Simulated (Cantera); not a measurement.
Charge: 1 mol (CH3)2SiCl2, a varied amount of H2, at 3700 Pa.

Equilibrium computed with Cantera from the NASA thermochemical tables; the gas is ideal and each condensed phase is pure. Candidate condensed phases: C, C6H6, C7H8, C8H18, Si, SiC; 109 gas species. The feed counts by its element totals alone. The tables' values for SiCl3 are old estimates. Kinetics and transport are ignored.

Q: What condenses at these points (T in °C, n(H2) in mol): (1052, 7.7); (2252, 250); (1952, 250); (1052, 250); (2152, 62); (1752, 120); (1352, 15)?

A: 
```json
[
 {"T (°C)": "1052", "n(H2) in mol": "7.7", "condensed phases": "C + SiC", "Si condensed (%)": "99.2"},
 {"T (°C)": "2252", "n(H2) in mol": "250", "condensed phases": "gas only", "Si condensed (%)": "0.0"},
 {"T (°C)": "1952", "n(H2) in mol": "250", "condensed phases": "SiC", "Si condensed (%)": "47.6"},
 {"T (°C)": "1052", "n(H2) in mol": "250", "condensed phases": "C + SiC", "Si condensed (%)": "100.0"},
 {"T (°C)": "2152", "n(H2) in mol": "62", "condensed phases": "C", "Si condensed (%)": "0.0"},
 {"T (°C)": "1752", "n(H2) in mol": "120", "condensed phases": "C + SiC", "Si condensed (%)": "97.9"},
 {"T (°C)": "1352", "n(H2) in mol": "15", "condensed phases": "C + SiC", "Si condensed (%)": "99.0"}
]
```
